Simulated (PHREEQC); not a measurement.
A solution holds 0.0051 mol SrCl2 and 0.012 mol Na2SO4 per kg of water, at 15 °C. Closed to the air; pH follows from the charge balance.

Equilibrium calculation in PHREEQC: ion-association model, phreeqc.dat.

Give the saturation index SI = log(IAP/K) of Halite (NaCl), Celestite (SrSO4), before anything precipitates. Which could form?

Halite -5.35; Celestite +1.54. Supersaturated: Celestite.

A positive SI says that a solid can form, not how fast.
